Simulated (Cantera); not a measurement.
**Reactions in the system C-O-S**

Source: NASA polynomial tables (part measured, part estimated), evaluated in Cantera. Values are per mole of reaction as written; species without (g) are pure solids or liquids, kept so even where they would boil at 1 bar.

O3(g) + 3 CS2(g) ⇌ 3 S + 3 COS(g)

| T (K) | ΔH° (kJ) | ΔS° (J/K) | ΔG° (kJ) | log10 K | condensed phases |
|---|---|---|---|---|---|
| 300 | -907.8 | -161.9 | -859.2 | 149.60 | S(s) |
| 400 | -899.3 | -139.4 | -843.6 | 110.16 | S(l) |
| 500 | -893.3 | -126.0 | -830.3 | 86.74 | S(l) |
| 600 | -887.7 | -115.7 | -818.2 | 71.23 | S(l) |
| 700 | -883.9 | -109.9 | -807.0 | 60.22 | S(l) |
| 800 | -881.0 | -106.0 | -796.2 | 51.99 | S(l) |
| 900 | -877.5 | -101.8 | -785.8 | 45.61 | S(l) |

3 O2(g) + S2(g) ⇌ 2 SO3(g)

```json
[
 {"T (K)": "300", "ΔH° (kJ)": "-919.9", "ΔS° (J/K)": "-330.3", "ΔG° (kJ)": "-820.8", "log10 K": "142.92"},
 {"T (K)": "400", "ΔH° (kJ)": "-921.3", "ΔS° (J/K)": "-334.4", "ΔG° (kJ)": "-787.6", "log10 K": "102.84"},
 {"T (K)": "500", "ΔH° (kJ)": "-921.9", "ΔS° (J/K)": "-335.6", "ΔG° (kJ)": "-754.1", "log10 K": "78.77"},
 {"T (K)": "600", "ΔH° (kJ)": "-921.8", "ΔS° (J/K)": "-335.5", "ΔG° (kJ)": "-720.5", "log10 K": "62.72"},
 {"T (K)": "700", "ΔH° (kJ)": "-921.4", "ΔS° (J/K)": "-334.9", "ΔG° (kJ)": "-687.0", "log10 K": "51.26"},
 {"T (K)": "800", "ΔH° (kJ)": "-920.7", "ΔS° (J/K)": "-333.9", "ΔG° (kJ)": "-653.5", "log10 K": "42.67"},
 {"T (K)": "900", "ΔH° (kJ)": "-919.8", "ΔS° (J/K)": "-332.9", "ΔG° (kJ)": "-620.2", "log10 K": "35.99"}
]
```

O2(g) ⇌ 2 O(g)

```
T (K)  ΔH° (kJ)  ΔS° (J/K)  ΔG° (kJ)  log10 K
-----  --------  ---------  --------  -------
300       498.4      117.1     463.3   -80.66
400       499.7      121.0     451.3   -58.94
500       500.9      123.7     439.1   -45.87
600       502.0      125.7     426.6   -37.14
700       503.0      127.1     414.0   -30.89
800       503.9      128.3     401.2   -26.20
900       504.6      129.2     388.3   -22.54
```
